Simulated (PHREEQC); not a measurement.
Part of a PHREEQC output (ion-association model, wateq4f.dat) (species under 1e-09 mol/kgw left out):

```
Initial solution 1.

-----------------------------Solution composition------------------------------

	Elements           Molality       Moles

	Fe(2)             5.900e-02   5.900e-02
	S(6)              5.900e-02   5.900e-02

----------------------------Description of solution----------------------------

                                       pH  =   5.421      Charge balance
                                       pe  =   4.000
                        Activity of water  =   0.999
                 Ionic strength (mol/kgw)  =   1.092e-01
                       Mass of water (kg)  =   1.000e+00
                 Total alkalinity (eq/kg)  =  -4.538e-16
                       Temperature (°C)  =  70.00
                  Electrical balance (eq)  =  -7.289e-13
 Percent error, 100*(Cat-|An|)/(Cat+|An|)  =  -0.00
                               Iterations  =  13
                                  Total H  = 1.110125e+02
                                  Total O  = 5.574224e+01

----------------------------Distribution of species----------------------------

                                               Log       Log       Log    mole V
   Species          Molality    Activity  Molality  Activity     Gamma  cm³/mol

   H+              4.695e-06   3.796e-06    -5.328    -5.421    -0.092      0.00
   OH-             5.504e-08   4.054e-08    -7.259    -7.392    -0.133     (0)
   H2O             5.551e+01   9.985e-01     1.744    -0.001     0.000     18.43
Fe(2)         5.900e-02
   FeSO4           3.168e-02   3.248e-02    -1.499    -1.488     0.011     (0)
   Fe+2            2.730e-02   9.853e-03    -1.564    -2.006    -0.443     (0)
   FeOH+           1.999e-05   1.522e-05    -4.699    -4.818    -0.119     (0)
   FeHSO4+         1.618e-06   1.226e-06    -5.791    -5.911    -0.120     (0)
S(6)          5.900e-02
   FeSO4           3.168e-02   3.248e-02    -1.499    -1.488     0.011     (0)
   SO4-2           2.731e-02   9.071e-03    -1.564    -2.042    -0.479     (0)
   HSO4-           1.374e-05   1.035e-05    -4.862    -4.985    -0.123     (0)
   FeHSO4+         1.618e-06   1.226e-06    -5.791    -5.911    -0.120     (0)

------------------------------Saturation indices-------------------------------

  Phase               SI** log IAP   log K(343 K,   1 atm)

  H2(g)           -18.84    -22.16   -3.32  H2
  H2O(g)           -0.50     -0.00    0.50  H2O
  Melanterite      -2.25     -4.05   -1.80  FeSO4:7H2O
  O2(g)           -32.35    -35.44   -3.09  O2

**For a gas, SI = log10(fugacity). Fugacity = pressure * phi / 1 atm.
  For ideal gases, phi = 1.
```

**Question.** What share of the Fe does its main species hold, and what mean charge does dissolved Fe carry?

**Answer.** FeSO4 holds 54 % of the Fe; over all its species the charge per Fe is 0.93.

Precipitation was switched off in this run. At this temperature some constants are extrapolated from 25 °C, and those without enthalpy data are left unchanged. Rows of some solids may be left out of the saturation table. The pe isn't typed and stays at its default of 4, so the indices of metals, sulfur and redox gases mean little. Solids whose constants lack an enthalpy keep their 25 °C log K in the table.
